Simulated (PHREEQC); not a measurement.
PHREEQC input (ion-association model, phreeqc.dat):

```
SOLUTION 1
  temp 40
  units mol/kgw
  pH 7 charge
  S(6) 0.9601
  Cu(2) 0.0001
  Cl 0.0036
  Mg 0.0018
  C(4) 1 CO2(g) -3.4
END
```

Output (species under 1e-12 mol/kgw left out):

```
Initial solution 1.

-----------------------------Solution composition------------------------------

	Elements           Molality       Moles

	C(4)              7.391e-06   7.391e-06  Equilibrium with CO2(g)
	Cl                3.600e-03   3.600e-03
	Cu(2)             1.000e-04   1.000e-04
	Mg                1.800e-03   1.800e-03
	S(6)              9.601e-01   9.601e-01

----------------------------Description of solution----------------------------

                                       pH  =   0.129      Charge balance
                                       pe  =   4.000
    Specific Conductance (µS/cm,  40°C)  = 339550
                        Density (g/cm³)  =   1.04514
                               Volume (L)  =   1.04708
                        Activity of water  =   0.966
                 Ionic strength (mol/kgw)  =   1.063e+00
                       Mass of water (kg)  =   1.000e+00
                 Total alkalinity (eq/kg)  =  -1.920e+00
                       Total CO2 (mol/kg)  =   7.391e-06
                       Temperature (°C)  =  40.00
                  Electrical balance (eq)  =  -9.714e-17
 Percent error, 100*(Cat-|An|)/(Cat+|An|)  =  -0.00
                               Iterations  =  21
                                  Total H  = 1.129324e+02
                                  Total O  = 5.934663e+01

----------------------------Distribution of species----------------------------

                                               Log       Log       Log    mole V
   Species          Molality    Activity  Molality  Activity     Gamma  cm³/mol

   H+              1.010e+00   7.438e-01     0.004    -0.129    -0.133      0.00
   H2O             5.551e+01   9.664e-01     1.744    -0.015     0.000     18.16
C(4)          7.391e-06
   CO2             7.391e-06   9.439e-06    -5.131    -5.025     0.106     35.16
   HCO3-           9.579e-12   6.184e-12   -11.019   -11.209    -0.190     28.65
   (CO2)2          2.017e-12   2.576e-12   -11.695   -11.589     0.106     70.32
Cl            3.600e-03
   Cl-             3.600e-03   2.153e-03    -2.444    -2.667    -0.223     19.27
   CuCl+           3.087e-07   1.824e-07    -6.510    -6.739    -0.228     -0.36
   CuCl2           1.927e-10   2.461e-10    -9.715    -9.609     0.106     45.31
Cu(2)         1.000e-04
   Cu+2            8.011e-05   1.565e-05    -4.096    -4.806    -0.709    -25.11
   CuSO4           1.958e-05   2.500e-05    -4.708    -4.602     0.106     14.62
   CuCl+           3.087e-07   1.824e-07    -6.510    -6.739    -0.228     -0.36
   CuCl2           1.927e-10   2.461e-10    -9.715    -9.609     0.106     45.31
H(0)          5.321e-12
   H2              2.660e-12   3.398e-12   -11.575   -11.469     0.106     28.59
Mg            1.800e-03
   Mg+2            1.166e-03   3.372e-04    -2.933    -3.472    -0.539    -20.53
   MgSO4           6.340e-04   8.098e-04    -3.198    -3.092     0.106      6.30
S(6)          9.601e-01
   HSO4-           9.102e-01   7.248e-01    -0.041    -0.140    -0.099     41.96
   SO4-2           4.920e-02   7.091e-03    -1.308    -2.149    -0.841     20.11
   MgSO4           6.340e-04   8.098e-04    -3.198    -3.092     0.106      6.30
   CuSO4           1.958e-05   2.500e-05    -4.708    -4.602     0.106     14.62

------------------------------Saturation indices-------------------------------

  Phase               SI** log IAP   log K(313 K,   1 atm)

  CO2(g)           -3.40     -5.03   -1.63  CO2	 Pressure   0.0 atm, phi 1.000
  H2(g)            -8.34    -11.47   -3.13  H2
  H2O(g)           -1.15     -0.01    1.14  H2O
  O2(g)           -61.88    -64.86   -2.98  O2

**For a gas, SI = log10(fugacity). Fugacity = pressure * phi / 1 atm.
  For ideal gases, phi = 1.
```

No solid was allowed to form. Ionic strength above about 0.7 mol/kgw puts this run outside the model's range. Species that the database lacks are ignored. At this temperature some constants are extrapolated from 25 °C, and those without enthalpy data are left unchanged. Rows of some solids may be left out of the saturation table. The pe isn't typed and stays at its default of 4, so the indices of metals, sulfur and redox gases mean little. Solids whose constants lack an enthalpy keep their 25 °C log K in the table.
